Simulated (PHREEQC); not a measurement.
Predominance of As at 25 °C: total As 3e-06 mol/kgw, in an inert sodium salt; pH is set by adding NaOH or an inert acid, and the ionic strength runs from 0.0010 to 0.14 mol/kgw over the map. No CO2 enters from the air. The second axis is pe, inside the stability field of water, with full redox equilibrium. Solids allowed: Arsenolite, As_native. Others were left out.  Each point names the form that holds most of the As.

Computed with PHREEQC (ion-association model, wateq4f.dat).

Question: At pe = 4, how does the predominant form change with pH (grid from 1 to 13, step 1)?

Answer: H3AsO3 (aq) at pH 1 to 4; H2AsO4- at pH 5 to 7; HAsO4-2 at pH 8 to 11; AsO4-3 at pH 12 to 13.

Question: At pe = -3, how does the predominant form change with pH (grid from 4 to 13, step 1)?

Answer: As_native (solid) at pH 4 to 5; H3AsO3 (aq) at pH 6 to 8; HAsO4-2 at pH 9 to 11; AsO4-3 at pH 12 to 13.

Phases and species missing from the database can't appear, and slow reactions may keep a real system off this map.
